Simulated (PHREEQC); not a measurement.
PHREEQC input (ion-association model, phreeqc.dat):

```
SOLUTION 1
  temp 10
  units mmol/kgw
  pH 7 charge
END
USE solution 1
INCREMENTAL_REACTIONS true
KINETICS 1
  Quartz
    -formula SiO2
    -m0 0.025
    -parms 65 1
  -steps 4.375e+06 4.375e+06 4.37e+06 4.38e+06 4.38e+06 4.37e+06 4.37e+06 4.38e+06 4.38e+06 4.37e+06 4.37e+06 4.38e+06 4.38e+06 4.37e+06 4.37e+06 4.38e+06
  -cvode true
EQUILIBRIUM_PHASES 1
  O2(g) -0.68 10
SELECTED_OUTPUT 1
  -reset false
  -pH true
  -pe true
  -ionic_strength true
  -water true
  -kinetic_reactants Quartz
  -totals Si
  -molalities H+ H4SiO4 OH- O2 H3SiO4- H2SiO4-2
  -saturation_indices Quartz SiO2(a)
PRINT
  -reset false
END
```

Selected output (columns that matter, 10 of 16 rows; time (s) added in front):

```
time (s)	pH	mu	Si	m_H+	m_H4SiO4	m_OH-	si_Quartz	si_SiO2(a)	dk_Quartz
4.375e+06	7.2656	5.4267e-08	2.1106e-08	5.4267e-08	2.1074e-08	5.4235e-08	-3.4633	-4.8346	-2.1106e-08
1.312e+07	7.2653	5.4299e-08	6.3273e-08	5.4299e-08	6.3177e-08	5.4203e-08	-2.9864	-4.3578	-2.1068e-08
1.75e+07	7.2652	5.4315e-08	8.4382e-08	5.4315e-08	8.4253e-08	5.4187e-08	-2.8614	-4.2327	-2.1109e-08
2.625e+07	7.2649	5.4347e-08	1.2653e-07	5.4348e-08	1.2634e-07	5.4155e-08	-2.6855	-4.0568	-2.1046e-08
3.5e+07	7.2647	5.438e-08	1.6865e-07	5.438e-08	1.6839e-07	5.4123e-08	-2.5607	-3.932	-2.1079e-08
3.938e+07	7.2645	5.4396e-08	1.8972e-07	5.4396e-08	1.8943e-07	5.4107e-08	-2.5096	-3.8809	-2.1072e-08
4.812e+07	7.2643	5.4428e-08	2.3175e-07	5.4428e-08	2.3139e-07	5.4075e-08	-2.4227	-3.794	-2.101e-08
5.688e+07	7.264	5.446e-08	2.7384e-07	5.446e-08	2.7342e-07	5.4044e-08	-2.3502	-3.7215	-2.1043e-08
6.125e+07	7.2639	5.4475e-08	2.9483e-07	5.4476e-08	2.9438e-07	5.4028e-08	-2.3181	-3.6894	-2.0988e-08
7e+07	7.2637	5.4507e-08	3.3683e-07	5.4507e-08	3.3632e-07	5.3996e-08	-2.2603	-3.6316	-2.1021e-08
```

Constants without temperature data keep their 25 °C values here.
